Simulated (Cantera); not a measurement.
**Thermodynamics of thermal oxidation and active oxidation of silicon, feed Si + O2 + N2 + CO2**

Feed: 1 mol Si, 2.1 mol O2, 170 mol N2, 0.088 mol CO2.

These are equilibrium values from Cantera (NASA tables, ideal gas, pure condensed phases), not measurements of a reactor. Candidate condensed phases: C, Si, SiC, SiO2, Si2N2O, Si3N4; 34 gas species. The tables hold silica as quartz up to 1696 K and as liquid above; real silica turns to tridymite and cristobalite and melts near 1996 K. Kinetics and transport are ignored.

Stable condensed phases:

```
T in K \ P in Pa
            0.10       1      10     100    1000   10000  100000 1000000
   1873        A       A       A       B       B       B       B       B
   1848        A       A       B       B       B       B       B       B
   1823        A       A       B       B       B       B       B       B
   1798        A       A       B       B       B       B       B       B
   1773        A       A       B       B       B       B       B       B
   1748        A       A       B       B       B       B       B       B
   1723        A       B       B       B       B       B       B       B
   1698        A       B       B       B       B       B       B       B
   1673        A       B       B       B       B       B       B       B
   1648        A       B       B       B       B       B       B       B
   1623        B       B       B       B       B       B       B       B
   1598        B       B       B       B       B       B       B       B
   1573        B       B       B       B       B       B       B       B
```

A: gas only; B: SiO2.
